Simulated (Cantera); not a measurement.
Equilibrium for silicon oxide and oxynitride deposition: HMDSO + O₂ + H₂

A closed system holds: 1 mol HMDSO, a varied amount of O₂, 6.6 mol H₂, held at 0.000240 bar.

Equilibrium computed with Cantera from the NASA thermochemical tables; the gas is ideal and each condensed phase is pure. Candidate condensed phases: C, C₆H₆, C₇H₈, C₈H₁₈, H₂O, Si, SiC, SiO₂; 123 gas species. The feed counts by its element totals alone. Mutual solubility and eutectic melting of coexisting phases are not modelled. The tables hold silica as quartz up to 1696 K and as liquid above; real silica turns to tridymite and cristobalite and melts near 1996 K. The numbers say what is thermodynamically allowed, not how fast it happens.

Task: Map the stable condensed phases over T = 300, 400, 500, 600, 700, 800, 900, 1000, 1100, 1200, 1300, 1400, 1500, 1600 °C and n(O₂) in mol = 1.9, 2.5, 3.3, 4.3, 5.7, 7.4, 9.7, 13, 17, 22.

Result: 
```
T in °C \ n(O₂) in mol
         1.9 2.5 3.3 4.3 5.7 7.4 9.7  13  17  22
   1600    A   A   A   B   B   C   C   C   C   C
   1500    A   A   A   C   C   C   C   C   C   C
   1400    A   A   A   C   C   C   C   C   C   C
   1300    A   A   A   C   C   C   C   C   C   C
   1200    A   A   A   C   C   C   C   C   C   C
   1100    A   D   D   C   C   C   C   C   C   C
   1000    D   D   D   D   C   C   C   C   C   C
    900    E   F   F   F   C   C   C   C   C   C
    800    F   F   F   F   C   C   C   C   C   C
    700    F   F   F   F   C   C   C   C   C   C
    600    F   F   F   F   C   C   C   C   C   C
    500    F   F   F   F   C   C   C   C   C   C
    400    F   F   F   F   F   C   C   C   C   C
    300    F   F   F   F   F   F   C   C   C   C
```
A: SiC; B: gas only; C: SiO₂; D: SiC + SiO₂; E: C + SiC + SiO₂; F: C + SiO₂.
